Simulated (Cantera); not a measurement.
C + CO2 + N2 (carbon deposition, reforming and gasification)

A closed system holds: 1 mol C, 1.3 mol CO2, 0.63 mol N2, at 2725 K and 20.0 Pa.

Method: chemical equilibrium by Gibbs-energy minimisation in Cantera with the NASA 1993 tables (ideal gas, pure condensed phases). Candidate condensed phases: C; 24 gas species. Rates play no part.

- x(CO) = 0.712
- x(N2) = 0.195
- x(O) = 0.0874
- x(CO2) = 0.00283
- x(NO) = 0.00111
- x(O2) = 0.000951
- x(N) = 6.19e-5
- gas amount = 3.216 mol
- log10 activity of C(graphite) (absent) = -7.11
